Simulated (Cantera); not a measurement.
# Fluorocarbon and chlorocarbon gases: CCl₄ + CH₄

A closed system holds: 1 mol CCl₄, 0.27 mol CH₄, at 0.360 bar.

Equilibrium computed with Cantera from the NASA thermochemical tables; the gas is ideal and each condensed phase is pure. Candidate condensed phases: C, C₆H₆, C₇H₈, C₈H₁₈; 91 gas species. Gases not in the tables: chlorinated aromatics. The numbers say what is thermodynamically allowed, not how fast it happens.

From 925 K to 1975 K the condensed part is C(graphite). The main C-bearing gas is CCl₄ at 925 K and C₂Cl₂ at 1975 K.

```
T (K)  log p Cl₂  log p Cl  log p HCl  log p CCl₄  log p C₂Cl₂  log p CCl₂  log p CCl₃  log p H  n C(graphite)
-----  ---------  --------  ---------  ----------  -----------  ----------  ----------  -------  -------------
925        -0.69     -4.28      -0.81       -3.16       -10.34      -12.19       -7.68     <-12           1.27
1075       -0.69     -3.30      -0.82       -3.86        -8.66      -10.31       -7.03     <-12           1.27
1225       -0.69     -2.56      -0.82       -4.39        -7.39       -8.89       -6.55   -11.34           1.27
1375       -0.70     -1.98      -0.82       -4.82        -6.41       -7.78       -6.18    -9.85           1.27
1525       -0.74     -1.53      -0.83       -5.21        -5.65       -6.92       -5.92    -8.65           1.27
1675       -0.81     -1.18      -0.86       -5.62        -5.07       -6.26       -5.78    -7.66           1.27
1825       -0.95     -0.92      -0.89       -6.11        -4.66       -5.78       -5.77    -6.80           1.27
1975       -1.16     -0.76      -0.94       -6.72        -4.42       -5.47       -5.91    -6.04           1.27
```
log p: log10 of the partial pressure in bar; n: condensed amount in mol.
